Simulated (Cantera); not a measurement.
A freely propagating, adiabatic, planar premixed flame of C2H4 : O2 : N2 = 1 : 4.17 : 15.7 (molar parts), unburnt at 500 K and 0.250 bar; multicomponent+Soret transport, grid criteria slope 0.08 and curve 0.16, no radiation.

Model: GRI-Mech 3.0 (53 species, 325 reactions), integrated in Cantera. GRI-Mech 3.0 was tuned for natural gas; its chemistry of ethylene as a main component is partial and can be far from experiment. Burning velocities carry a grid error of a few per cent, more on coarse grids.

x: mole fraction of selected species; z is measured from the peak of heat release.

```json
[
 {"z (mm)": "-3.18", "T (K)": "500", "u (m/s)": "1.63", "x C2H4": "0.0479", "x O2": "0.200", "x NO": "<1e-8", "x NO2": "<1e-8", "x C2H6": "<1e-8", "x CH2O": "1.09e-8"},
 {"z (mm)": "-2.12", "T (K)": "500", "u (m/s)": "1.64", "x C2H4": "0.0479", "x O2": "0.200", "x NO": "<1e-8", "x NO2": "<1e-8", "x C2H6": "1.14e-8", "x CH2O": "3.08e-7"},
 {"z (mm)": "-1.59", "T (K)": "501", "u (m/s)": "1.64", "x C2H4": "0.0479", "x O2": "0.200", "x NO": "<1e-8", "x NO2": "<1e-8", "x C2H6": "1.48e-7", "x CH2O": "3.24e-6"},
 {"z (mm)": "-1.06", "T (K)": "511", "u (m/s)": "1.67", "x C2H4": "0.0477", "x O2": "0.199", "x NO": "<1e-8", "x NO2": "<1e-8", "x C2H6": "1.98e-6", "x CH2O": "3.11e-5"},
 {"z (mm)": "-0.529", "T (K)": "704", "u (m/s)": "2.33", "x C2H4": "0.0421", "x O2": "0.185", "x NO": "5.58e-8", "x NO2": "<1e-8", "x C2H6": "0.000105", "x CH2O": "0.000704"},
 {"z (mm)": "-0.265", "T (K)": "1065", "u (m/s)": "3.57", "x C2H4": "0.0268", "x O2": "0.153", "x NO": "2.55e-7", "x NO2": "<1e-8", "x C2H6": "0.000152", "x CH2O": "0.00123"},
 {"z (mm)": "0", "T (K)": "?", "u (m/s)": "4.89", "x C2H4": "?", "x O2": "?", "x NO": "?", "x NO2": "<1e-8", "x C2H6": "?", "x CH2O": "?"},
 {"z (mm)": "0.265", "T (K)": "1620", "u (m/s)": "5.54", "x C2H4": "?", "x O2": "?", "x NO": "?", "x NO2": "<1e-8", "x C2H6": "?", "x CH2O": "?"},
 {"z (mm)": "0.529", "T (K)": "1665", "u (m/s)": "5.69", "x C2H4": "2.73e-5", "x O2": "0.0796", "x NO": "2.39e-6", "x NO2": "<1e-8", "x C2H6": "<1e-8", "x CH2O": "1.19e-5"},
 {"z (mm)": "1.06", "T (K)": "1701", "u (m/s)": "5.79", "x C2H4": "2.47e-8", "x O2": "0.0714", "x NO": "3.63e-6", "x NO2": "<1e-8", "x C2H6": "<1e-8", "x CH2O": "4.74e-8"},
 {"z (mm)": "2.12", "T (K)": "1751", "u (m/s)": "5.92", "x C2H4": "<1e-8", "x O2": "0.0659", "x NO": "5.98e-6", "x NO2": "<1e-8", "x C2H6": "<1e-8", "x CH2O": "<1e-8"},
 {"z (mm)": "4.23", "T (K)": "1814", "u (m/s)": "6.11", "x C2H4": "<1e-8", "x O2": "0.0632", "x NO": "1.03e-5", "x NO2": "<1e-8", "x C2H6": "<1e-8", "x CH2O": "<1e-8"},
 {"z (mm)": "8.47", "T (K)": "1892", "u (m/s)": "6.33", "x C2H4": "<1e-8", "x O2": "0.0618", "x NO": "1.73e-5", "x NO2": "<1e-8", "x C2H6": "<1e-8", "x CH2O": "<1e-8"}
]
```

### Question
Some entries are withheld; supply them.

### Answer

- 0, T (K): 1439
- 0, x C2H4: 0.00796
- 0, x O2: 0.115
- 0, x NO: 7.69e-7
- 0, x C2H6: 2.66e-5
- 0, x CH2O: 0.000641
- 0.265, x C2H4: 0.000749
- 0.265, x O2: 0.0905
- 0.265, x NO: 1.61e-6
- 0.265, x C2H6: 5.77e-7
- 0.265, x CH2O: 0.000145
